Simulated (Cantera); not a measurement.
A perfectly stirred reactor is fed with C3H8 : O2 : N2 = 1 : 3.12 : 11.8 (molar parts), at 0.240 bar; it is adiabatic with a 325 K inlet, and is followed from long to short residence time, starting on the burning branch (τ in s: 0.024, 0.013, 0.0072, 0.0039, 0.0021, 0.0012, 0.00064, 0.00035, 0.00019, 0.0001, 5.7e-05).

Cantera simulation using GRI-Mech 3.0 (53 species, 325 reactions); the numbers are that mechanism's predictions, not measurements. GRI-Mech 3.0 was tuned for natural gas; its chemistry of propane as a main component is partial and can be far from experiment.

x: mole fraction; the columns are a selection and need not sum to one.

| τ (s) | T (K) | x C3H8 | x O2 | x CH2O | x NO | x C2H2 | x CH2 | x H2O2 |
|---|---|---|---|---|---|---|---|---|
| 0.024 | 1878 | 6.02e-6 | 0.000577 | 9.77e-6 | 0.000106 | 0.000935 | 8.00e-6 | 4.23e-9 |
| 0.013 | 1873 | 1.08e-5 | 0.000986 | 1.60e-5 | 9.18e-5 | 0.00140 | 1.27e-5 | 6.34e-9 |
| 0.0072 | 1864 | 1.92e-5 | 0.00166 | 2.58e-5 | 7.41e-5 | 0.00198 | 1.93e-5 | 1.02e-8 |
| 0.0039 | 1848 | 3.57e-5 | 0.00289 | 4.21e-5 | 5.50e-5 | 0.00270 | 2.87e-5 | 1.87e-8 |
| 0.0021 | 1820 | … | … | … | … | … | … | … |
| 0.0012 | 1766 | 0.000147 | 0.00983 | 0.000122 | 2.05e-5 | 0.00449 | 5.21e-5 | 8.87e-8 |
| 0.00064 | 325 | 0.0628 | 0.196 | <1e-12 | <1e-12 | <1e-12 | <1e-12 | <1e-12 |
| 0.00035 | 325 | 0.0628 | 0.196 | <1e-12 | <1e-12 | <1e-12 | <1e-12 | <1e-12 |
| 0.00019 | 325 | 0.0628 | 0.196 | <1e-12 | <1e-12 | <1e-12 | <1e-12 | <1e-12 |
| 0.00010 | 325 | 0.0628 | 0.196 | <1e-12 | <1e-12 | <1e-12 | <1e-12 | <1e-12 |
| 5.7e-5 | 325 | 0.0628 | 0.196 | <1e-12 | <1e-12 | <1e-12 | <1e-12 | <1e-12 |

### Question
Complete the blanks.

### Answer

- 0.0021, x C3H8: 6.99e-5
- 0.0021, x O2: 0.00523
- 0.0021, x CH2O: 7.05e-5
- 0.0021, x NO: 3.70e-5
- 0.0021, x C2H2: 0.00353
- 0.0021, x CH2: 4.08e-5
- 0.0021, x H2O2: 3.85e-8
